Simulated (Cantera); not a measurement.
Source: NASA polynomial tables (part measured, part estimated), evaluated in Cantera. Values are per mole of reaction as written; species without (g) are pure solids or liquids, kept so even where they would boil at 1 bar.

Problem. Between 448 and 1648 K, where is each reaction favourable under standard conditions?
- 2 Ba + O₂(g) = 2 BaO
- Zr + O₂(g) = ZrO₂
- 1.333 B + O₂(g) = 0.6667 B₂O₃(g)

Solution. 
- 2 Ba + O₂(g) = 2 BaO: ΔG° is -1013 kJ at 448 K and -790 kJ at 1648 K; it stays negative (K > 1). ΔH° is -1105 kJ and ΔS° -191 J/K at 1648 K.
- Zr + O₂(g) = ZrO₂: ΔG° is -1011 kJ at 448 K and -790 kJ at 1648 K; it stays negative (K > 1). ΔH° is -1082 kJ and ΔS° -177 J/K at 1648 K.
- 1.333 B + O₂(g) = 0.6667 B₂O₃(g): ΔG° is -547 kJ at 448 K and -514 kJ at 1648 K; it stays negative (K > 1). ΔH° is -563 kJ and ΔS° -29 J/K at 1648 K.
